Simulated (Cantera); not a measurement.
Charge: 1 mol CH3SiCl3, a varied amount of H2, at 3.30 mbar.

Equilibrium computed with Cantera from the NASA thermochemical tables; the gas is ideal and each condensed phase is pure. Candidate condensed phases: C, C6H6, C7H8, C8H18, Si, SiC; 109 gas species. The feed counts by its element totals alone. The tables' values for SiCl3 are old estimates. Equilibrium is a limit: real reactors are often held back by kinetics, nucleation or transport.

### Question
What condenses at these points (T in K, n(H2) in mol): (2098, 170); (2023, 170); (1998, 950); (2148, 2000); (2223, 2000); (2173, 170); (2048, 430)?

### Answer
| T (K) | n(H2) in mol | condensed phases | Si condensed (%) |
|---|---|---|---|
| 2098 | 170 | C + SiC | 33.6 |
| 2023 | 170 | SiC | 75.0 |
| 1998 | 950 | SiC | 3.2 |
| 2148 | 2000 | gas only | 0.0 |
| 2223 | 2000 | gas only | 0.0 |
| 2173 | 170 | C | 0.0 |
| 2048 | 430 | SiC | 16.3 |
